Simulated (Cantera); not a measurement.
Standard-state values (1 bar) from the NASA 1993 polynomials, evaluated with Cantera. Values are per mole of reaction as written; species without (g) are pure solids or liquids, kept so even where they would boil at 1 bar.

2 NF3(g) + 2 B = 2 BN + 3 F2(g)

```tsv
T (K)	ΔH° (kJ)	ΔS° (J/K)	ΔG° (kJ)	log10 K	condensed phases
2150	-258.6	86.6	-444.8	10.81	B(s), BN(s)
2200	-259.5	86.2	-449.1	10.66	B(s), BN(s)
2250	[?]	[?]	[?]	[?]	B(s), BN(s)
2300	[?]	[?]	[?]	[?]	B(s), BN(s)
2350	[?]	[?]	[?]	[?]	B(s), BN(s)
2400	-363.8	41.8	-464.1	10.10	B(l), BN(s)
2450	[?]	[?]	[?]	[?]	B(l), BN(s)
2500	-366.1	40.8	-468.2	9.78	B(l), BN(s)
2550	-367.3	40.3	-470.2	9.63	B(l), BN(s)
```

Complete the blanks.


- 2250, ΔH° (kJ): -260.4
- 2250, ΔS° (J/K): 85.8
- 2250, ΔG° (kJ): -453.4
- 2250, log10 K: 10.53
- 2300, ΔH° (kJ): -261.3
- 2300, ΔS° (J/K): 85.4
- 2300, ΔG° (kJ): -457.7
- 2300, log10 K: 10.39
- 2350, ΔH° (kJ): -262.3
- 2350, ΔS° (J/K): 85.0
- 2350, ΔG° (kJ): -462.0
- 2350, log10 K: 10.27
- 2450, ΔH° (kJ): -365.0
- 2450, ΔS° (J/K): 41.3
- 2450, ΔG° (kJ): -466.1
- 2450, log10 K: 9.94
